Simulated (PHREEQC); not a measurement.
Predominance of Mn at 25 °C: total Mn 6e-06 mol/kgw, Cl 0.0022, Br 0.005, in an inert sodium salt; pH is set by adding NaOH or an inert acid, and the ionic strength runs from 0.032 to 0.17 mol/kgw over the map. No CO2 enters from the air. The second axis is pe, inside the stability field of water, with full redox equilibrium. Solids allowed: Pyrochroite, Pyrolusite, Manganite, Hausmannite, Bixbyite. Others were left out.  Each point names the form that holds most of the Mn.

The numbers come from PHREEQC with the ion-association model, wateq4f.dat.

**Question.** Which form predominates at each of these points? (1) pH 13, pe 7 (Eh 0.41 V); (2) pH 13, pe -1 (Eh -0.06 V); (3) pH 13, pe -2 (Eh -0.12 V); (4) pH 9, pe 9 (Eh 0.53 V).

**Answer.** (1) Pyrolusite (solid); (2) Hausmannite (solid); (3) Hausmannite (solid); (4) Pyrolusite (solid).

Phases and species missing from the database can't appear, and slow reactions may keep a real system off this map.  Bromine and chlorine redox is not in the database.
